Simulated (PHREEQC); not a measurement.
Synthetic water in mg/L, 20 °C, pH 6.52, pe 1: Na 0.686; K 0.082; Ca 2.61; Mg 0.367; Cl 1.97; S(6) as SO4 4.96; Alkalinity as HCO3 1.67; Ba 0.143; Fe(2) 0.00251; Br 0.0648.

Valence states are taken as typed.

Computed with PHREEQC (ion-association model, phreeqc.dat).

Each row changes one thing in this solution. This is a speciation only: nothing precipitates in the calculation.

| case | HCO3- (mol/kgw) | CO2 (mol/kgw) | CO3-2 (mol/kgw) | HSO4- (mol/kgw) | MgOH+ (mol/kgw) | CaOH+ (mol/kgw) | SI of Barite (BaSO4) | SI of Gypsum (CaSO4:2H2O) |
|---|---|---|---|---|---|---|---|---|
| as made | 2.76e-5 | 1.97e-5 | 4.09e-9 | 1.27e-9 | 1.07e-10 | 3.34e-11 | -0.46 | -3.97 |
| pH from 6.52 to 7.52 at the same alkalinity | (withheld) | 1.93e-6 | 4.01e-8 | 1.27e-10 | (withheld) | 3.34e-10 | -0.46 | -3.97 |
| Cl from 1.97 to 5.91 mg/L | 2.76e-5 | 1.97e-5 | 4.11e-9 | 1.26e-9 | 1.06e-10 | 3.33e-11 | -0.47 | -3.98 |
| all concentrations times 2 at the same typed pH | (withheld) | 3.88e-5 | 8.33e-9 | 2.45e-9 | 2.07e-10 | 6.49e-11 | +0.10 | -3.40 |
| Mg from 0.367 to 1.1 mg/L | 2.76e-5 | 1.96e-5 | 4.11e-9 | 1.25e-9 | 3.19e-10 | 3.33e-11 | -0.47 | -3.98 |

Problem. Fill in the missing entries.

Solution. 
- pH from 6.52 to 7.52 at the same alkalinity, HCO3- (mol/kgw): 2.71e-5
- pH from 6.52 to 7.52 at the same alkalinity, MgOH+ (mol/kgw): 1.07e-9
- all concentrations times 2 at the same typed pH, HCO3- (mol/kgw): 5.49e-5

Complexes and solids missing from the database can't appear. Some of these states are supersaturated (in Barite, for instance).
